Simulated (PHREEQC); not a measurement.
PHREEQC input (ion-association model, phreeqc.dat):

```
SOLUTION 1
  temp 25
  units mol/kgw
  pH 7 charge
  N(5) 4.4e-05
  Cu(2) 2.2e-05
  B 1.4e-06
  F 5.6e-06
  Cl 2.1e-05
  Fe(3) 7e-06
END
```

Output:

```
Initial solution 1.

-----------------------------Solution composition------------------------------

	Elements           Molality       Moles

	B                 1.400e-06   1.400e-06
	Cl                2.100e-05   2.100e-05
	Cu(2)             2.200e-05   2.200e-05
	F                 5.600e-06   5.600e-06
	Fe(3)             7.000e-06   7.000e-06
	N(5)              4.400e-05   4.400e-05

----------------------------Description of solution----------------------------

                                       pH  =   4.724      Charge balance
                                       pe  =   4.000
    Specific Conductance (µS/cm,  25°C)  = 14
                        Density (g/cm³)  =   0.99705
                               Volume (L)  =   1.00297
                        Activity of water  =   1.000
                 Ionic strength (mol/kgw)  =   9.282e-05
                       Mass of water (kg)  =   1.000e+00
                 Total alkalinity (eq/kg)  =  -1.960e-05
                       Temperature (°C)  =  25.00
                  Electrical balance (eq)  =   8.814e-18
 Percent error, 100*(Cat-|An|)/(Cat+|An|)  =   0.00
                               Iterations  =   8
                                  Total H  = 1.110125e+02
                                  Total O  = 5.550637e+01

----------------------------Distribution of species----------------------------

                                               Log       Log       Log    mole V
   Species          Molality    Activity  Molality  Activity     Gamma  cm³/mol

   H+              1.909e-05   1.889e-05    -4.719    -4.724    -0.005      0.00
   OH-             5.420e-10   5.359e-10    -9.266    -9.271    -0.005     -4.13
   H2O             5.551e+01   1.000e+00     1.744    -0.000     0.000     18.07
B             1.400e-06
   H3BO3           1.400e-06   1.400e-06    -5.854    -5.854     0.000     39.23
   H2BO3-          4.314e-11   4.266e-11   -10.365   -10.370    -0.005     (0)
   BF(OH)3-        3.028e-12   2.994e-12   -11.519   -11.524    -0.005     (0)
   BF2(OH)2-       3.291e-14   3.254e-14   -13.483   -13.488    -0.005     (0)
   BF3OH-          3.661e-18   3.620e-18   -17.436   -17.441    -0.005     (0)
   BF4-            1.513e-21   1.496e-21   -20.820   -20.825    -0.005     (0)
Cl            2.100e-05
   Cl-             2.100e-05   2.077e-05    -4.678    -4.683    -0.005     18.05
   CuCl+           1.189e-09   1.175e-09    -8.925    -8.930    -0.005      0.61
   FeCl+2          7.092e-13   6.783e-13   -12.149   -12.169    -0.019     (0)
   CuCl2           1.311e-14   1.311e-14   -13.883   -13.883     0.000     31.02
   FeCl2+          6.362e-17   6.292e-17   -16.196   -16.201    -0.005     (0)
   CuCl3-          9.765e-22   9.657e-22   -21.010   -21.015    -0.005     (0)
   FeCl3           1.306e-22   1.306e-22   -21.884   -21.884     0.000     (0)
   CuCl4-2         1.051e-28   1.005e-28   -27.978   -27.998    -0.019     (0)
Cu(2)         2.200e-05
   Cu+2            2.198e-05   2.103e-05    -4.658    -4.677    -0.019    -26.69
   CuOH+           1.126e-08   1.114e-08    -7.948    -7.953    -0.005     (0)
   CuF+            2.079e-09   2.056e-09    -8.682    -8.687    -0.005     (0)
   Cu(OH)2         1.232e-09   1.232e-09    -8.909    -8.909     0.000     (0)
   CuCl+           1.189e-09   1.175e-09    -8.925    -8.930    -0.005      0.61
   Cu2(OH)2+2      5.674e-11   5.426e-11   -10.246   -10.266    -0.019     (0)
   CuCl2           1.311e-14   1.311e-14   -13.883   -13.883     0.000     31.02
   Cu(OH)3-        3.975e-18   3.930e-18   -17.401   -17.406    -0.005     (0)
   CuCl3-          9.765e-22   9.657e-22   -21.010   -21.015    -0.005     (0)
   Cu(OH)4-2       4.342e-26   4.153e-26   -25.362   -25.382    -0.019     (0)
   CuCl4-2         1.051e-28   1.005e-28   -27.978   -27.998    -0.019     (0)
F             5.600e-06
   F-              5.432e-06   5.372e-06    -5.265    -5.270    -0.005     -1.34
   HF              1.521e-07   1.521e-07    -6.818    -6.818     0.000     12.50
   FeF+2           9.628e-09   9.208e-09    -8.016    -8.036    -0.019     (0)
   CuF+            2.079e-09   2.056e-09    -8.682    -8.687    -0.005     (0)
   FeF2+           1.991e-09   1.969e-09    -8.701    -8.706    -0.005     (0)
   FeF3            1.676e-11   1.677e-11   -10.776   -10.776     0.000     (0)
   HF2-            3.171e-12   3.136e-12   -11.499   -11.504    -0.005     22.04
   BF(OH)3-        3.028e-12   2.994e-12   -11.519   -11.524    -0.005     (0)
   BF2(OH)2-       3.291e-14   3.254e-14   -13.483   -13.488    -0.005     (0)
   BF3OH-          3.661e-18   3.620e-18   -17.436   -17.441    -0.005     (0)
   BF4-            1.513e-21   1.496e-21   -20.820   -20.825    -0.005     (0)
Fe(3)         7.000e-06
   Fe(OH)2+        6.556e-06   6.484e-06    -5.183    -5.188    -0.005     (0)
   FeOH+2          3.866e-07   3.698e-07    -6.413    -6.432    -0.019     (0)
   Fe(OH)3         4.423e-08   4.423e-08    -7.354    -7.354     0.000     (0)
   FeF+2           9.628e-09   9.208e-09    -8.016    -8.036    -0.019     (0)
   FeF2+           1.991e-09   1.969e-09    -8.701    -8.706    -0.005     (0)
   Fe+3            1.194e-09   1.082e-09    -8.923    -8.966    -0.043     (0)
   FeF3            1.676e-11   1.677e-11   -10.776   -10.776     0.000     (0)
   Fe2(OH)2+4      4.401e-12   3.680e-12   -11.356   -11.434    -0.078     (0)
   Fe(OH)4-        2.160e-12   2.136e-12   -11.666   -11.670    -0.005     (0)
   FeCl+2          7.092e-13   6.783e-13   -12.149   -12.169    -0.019     (0)
   Fe3(OH)4+5      6.592e-15   4.986e-15   -14.181   -14.302    -0.121     (0)
   FeCl2+          6.362e-17   6.292e-17   -16.196   -16.201    -0.005     (0)
   FeCl3           1.306e-22   1.306e-22   -21.884   -21.884     0.000     (0)
H(0)          5.050e-21
   H2              2.525e-21   2.525e-21   -20.598   -20.598     0.000     28.61
N(5)          4.400e-05
   NO3-            4.400e-05   4.351e-05    -4.357    -4.361    -0.005     29.47
O(0)          0.000e+00
   O2              0.000e+00   0.000e+00   -51.185   -51.184     0.000     30.40

------------------------------Saturation indices-------------------------------

  Phase               SI** log IAP   log K(298 K,   1 atm)

  Fe(OH)3(a)        0.31      5.21    4.89  Fe(OH)3
  Goethite          6.21      5.21   -1.00  FeOOH
  H2(g)           -17.50    -20.60   -3.10  H2
  H2O(g)           -1.50     -0.00    1.50  H2O
  Hematite         14.42     10.41   -4.01  Fe2O3
  O2(g)           -48.29    -51.18   -2.89  O2

**For a gas, SI = log10(fugacity). Fugacity = pressure * phi / 1 atm.
  For ideal gases, phi = 1.
```

Precipitation was switched off in this run. The solution is supersaturated, for example in Fe(OH)3(a), Hematite (slow to form), so a real one may precipitate; this is no full list. Species that the database lacks are ignored. Real BF4- forms and hydrolyses slowly; the run takes it at equilibrium. Fluoro complexes past AlF4- and FeF3 are missing from the database. Rows of some solids may be left out of the saturation table. The pe isn't typed and stays at its default of 4, so the indices of metals, sulfur and redox gases mean little. The printed conductance leaves out ions that have no diffusion coefficient in the database.
